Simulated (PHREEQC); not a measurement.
Consider water at 10 °C and 300 atm with 1.6 mol MgSO4, 0.0027 mol Na2B4O7 and 0.57 mol MgCl2 per kg of water. Closed to the air; pH follows from the charge balance.

The numbers come from PHREEQC with the Pitzer model, pitzer.dat.

Task: Give the saturation index SI = log(IAP/K) of Hexahydrite (MgSO4:6H2O), Kieserite (MgSO4:H2O), Bischofite (MgCl2:6H2O), Halite (NaCl), Epsomite (MgSO4:7H2O), before anything precipitates. Which could form?

Result: Hexahydrite -0.45; Kieserite -1.79; Bischofite -4.97; Halite -3.87; Epsomite -0.04. All of them are undersaturated. (pH 7.10.)

In brines, pH and single-ion activities rest on the MacInnes convention. Under pressure, the constants of complexes without a molar volume in the database are unreliable. Away from 25 °C the constants follow the database's enthalpies or fits; those with neither stay at their 25 °C values.

A positive SI says that a solid can form, not how fast.
